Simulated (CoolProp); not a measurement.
The fluid at 293.15 K and 0.774 MPa (stagnation) flows isentropically through a choked orifice. The same conditions are run with several fluids, on thermodynamics alone (safety and materials aside).

Computed with CoolProp (reference Helmholtz-energy equation of state of each fluid (hydrogen chloride: Thol 2018; CHF3 (R23): Penoncello 2003; CH3F (R41): Lemmon 2006; R13: Platzer 1990; CH2F2 (R32): Tillner-Roth 1997)). The equations of Platzer and Polt are older, rougher fits.

Question: Rank hydrogen chloride, CHF3 (R23), CH3F (R41), R13, CH2F2 (R32) by throat to inlet pressure ratio, highest first.

Answer: R13 (0.580), CHF3 (R23) (0.566), CH2F2 (R32) (0.558), CH3F (R41) (0.548), hydrogen chloride (0.530)

```csv
fluid,mass flux (kg/(m² s)),throat temperature (K)
hydrogen chloride,2100,245.0
CHF3 (R23),2770,264.8
CH3F (R41),1990,254.9
R13,3330,271.6
CH2F2 (R32),2470,260.0
```
